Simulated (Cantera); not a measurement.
# Ignition delay

Mixture: C2H4 : O2 : N2 = 1 : 6.38 : 24 (molar parts), equivalence ratio 0.47, at 5.63 atm, adiabatic and at constant pressure. Ignition delay is the time to a rise of 400 K.

Detailed kinetics in Cantera: GRI-Mech 3.0 (53 species, 325 reactions). GRI-Mech 3.0 was tuned for natural gas; its chemistry of ethylene as a main component is partial and can be far from experiment.

| T0 (K) | delay (ms) |
|---|---|
| 1025 | 70.4 |
| 1125 | 5.24 |
| 1225 | 0.404 |
| 1325 | 0.0499 |
| 1425 | 0.0170 |
| 1525 | 0.00913 |

The apparent activation energy between 1325 and 1525 K comes out as 140 kJ/mol.
